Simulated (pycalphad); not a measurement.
CALPHAD calculation (pycalphad, COST 507 light-alloy database (1999)), 1 atm. No gas phase is included, though pure Mg would boil below 1650 K. The database dates from 1999; later assessments differ in places, in temperatures and in the compounds included. Kinetics are ignored, which matters at the lower temperatures.

**Mg-1.248Si-1.192Cu (wt.%): equilibrium cooling sequence**

```json
[
 {"T (K)": "910.4", "phases above": "liquid", "phases below": "hcp + liquid"},
 {"T (K)": "907.7", "phases above": "hcp + liquid", "phases below": "hcp + liquid + MG2SI"},
 {"T (K)": "751.5", "phases above": "hcp + liquid + MG2SI", "phases below": "CUMG2 + hcp + MG2SI"}
]
```

Changes were sought between steps of 50 K, so a narrower field can be missed.

Database names, with the compositions (at.%) that they take in these runs: MG2SI: Mg 67 Si 33; CUMG2: Mg 67 Cu 33.
